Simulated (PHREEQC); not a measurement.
Consider water at 30 °C with 170 mmol/kgw NH3, 0.013 mmol/kgw H4SiO4 and 0.33 mmol/kgw CO2. Closed to the air; pH follows from the charge balance.

The numbers come from PHREEQC with the ion-association model, wateq4f.dat.

### Question
Give the saturation index SI = log(IAP/K) of Quartz (SiO2), SiO2(a) (SiO2), Chalcedony (SiO2), before anything precipitates. Which could form?

### Answer
Quartz -2.27; SiO2(a) -3.51; Chalcedony -2.69. All of them are undersaturated. (pH 11.01.)
